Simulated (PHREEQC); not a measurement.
Synthetic water in mmol/kgw, 25 °C, pH 4.13, pe 12.1:

```
constituent                mmol/kgw
-------------------------  --------
Na                             2.88
K                           0.00707
Ca                             3.21
Mg                              1.6
Cl                             3.07
S(6)                           4.89
N(5)                          0.073
Zn                           0.0237
O(0) (counted as O atoms)    0.0475
F                            0.0076
Fe(3)                       0.00191
Cu(2)                        0.0443
```

Cl is adjusted to close the charge balance.
Valence states are taken as typed.

Computed with PHREEQC (ion-association model, phreeqc.dat).

Question: Give the saturation index SI = log(IAP/K) of Jarosite-K (KFe3(SO4)2(OH)6), Hematite (Fe2O3), Gypsum (CaSO4:2H2O), Fe(OH)3(a) (Fe(OH)3), before anything precipitates. Which could form?

Answer: Jarosite-K -2.09; Hematite +11.74; Gypsum -0.87; Fe(OH)3(a) -1.03. Supersaturated: Hematite. (pH 4.13.)

Fluoro complexes past AlF4- and FeF3 are missing from the database.

A positive SI says that a solid can form, not how fast.
